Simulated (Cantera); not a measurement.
Reactions in the system Hg-N-O

Cantera with NASA thermochemical tables; ideal gases at 1 bar, condensed phases pure. Values are per mole of reaction as written; species without (g) are pure solids or liquids, kept so even where they would boil at 1 bar.

Hg(g) + N₂O(g) = HgO + N₂(g)

```tsv
T (K)	ΔH° (kJ)	ΔS° (J/K)	ΔG° (kJ)	log10 K
300	-233.7	-133.0	-193.8	33.75
850	-225.6	-117.7	-125.5	7.71
875	-225.2	-117.3	-122.5	7.32
900	-224.8	-116.8	-119.6	6.94
925	-224.4	-116.4	-116.7	6.59
950	-224.0	-116.0	-113.8	6.26
975	-223.6	-115.6	-110.9	5.94
```
